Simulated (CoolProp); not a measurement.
A simple Rankine cycle with 1-butene: condensing at 326.15 K, boiler at 3.19 MPa, turbine inlet 445.6 K, turbine efficiency 0.9, pump efficiency 0.6, no recuperator. Each further row changes one setting.

Values from CoolProp's reference Helmholtz-energy equation of state, Lemmon 2005. It is a short technical equation, of lower accuracy than the large ones.

| case | thermal efficiency (%) | net work (kJ/kg) | heat in (kJ/kg) | turbine exit temperature (K) | volume ratio over the turbine |
|---|---|---|---|---|---|
| as stated | 13.1 | 65.9 | 503 | 384.0 | 5.42 |
| turbine inlet 465.6 K | 13.1 | 72.5 | 554 | 406.6 | 5.23 |
| condensing temperature 318.15 K | 14.4 | 75.2 | 522 | 377.6 | 6.63 |
| boiler pressure 2.23 MPa | 10.8 | 57.0 | 529 | 401.5 | 3.55 |
| turbine efficiency 0.8 | 11.5 | 57.8 | 503 | 388.2 | 5.50 |
